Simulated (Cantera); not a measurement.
Equilibrium for nitride etching: Si₃N₄ + H₂O

Charge: 1 mol Si₃N₄, a varied amount of H₂O, equilibrated at 10.0 Torr.

Equilibrium computed with Cantera from the NASA thermochemical tables; the gas is ideal and each condensed phase is pure. Candidate condensed phases: H₂O, Si, SiO₂, Si₂N₂O, Si₃N₄; 35 gas species. Mutual solubility and eutectic melting of coexisting phases are not modelled. The tables hold silica as quartz up to 1696 K and as liquid above; real silica turns to tridymite and cristobalite and melts near 1996 K. Rates play no part.

### Question
Map the stable condensed phases over T = 748, 848, 948, 1048, 1148, 1248, 1348, 1448, 1548, 1648, 1748 K and n(H₂O) in mol = 1.5, 2.1, 2.7, 3.4, 4, 4.6, 5.3, 5.9, 6.5, 7.2, 7.8, 8.4, 9.

### Answer
```
T in K \ n(H₂O) in mol
         1.5 2.1 2.7 3.4   4 4.6 5.3 5.9 6.5 7.2 7.8 8.4   9
   1748    A   B   C   D   D   D   D   D   D   D   D   D   D
   1648    E   C   C   C   C   C   C   D   D   D   D   D   D
   1548    B   C   C   C   C   C   C   C   D   D   D   D   D
   1448    B   C   C   C   C   C   C   C   D   D   D   D   D
   1348    B   C   C   C   C   C   C   C   D   D   D   D   D
   1248    B   C   C   C   C   C   C   C   D   D   D   D   D
   1148    B   C   C   C   C   C   C   C   D   D   D   D   D
   1048    B   C   C   C   C   C   C   C   D   D   D   D   D
    948    B   C   C   C   C   C   C   C   D   D   D   D   D
    848    B   C   C   C   C   C   C   C   D   D   D   D   D
    748    B   C   C   C   C   C   C   C   D   D   D   D   D
```
A: Si + Si₂N₂O; B: Si₂N₂O; C: SiO₂ + Si₂N₂O; D: SiO₂; E: Si₂N₂O + Si₃N₄.
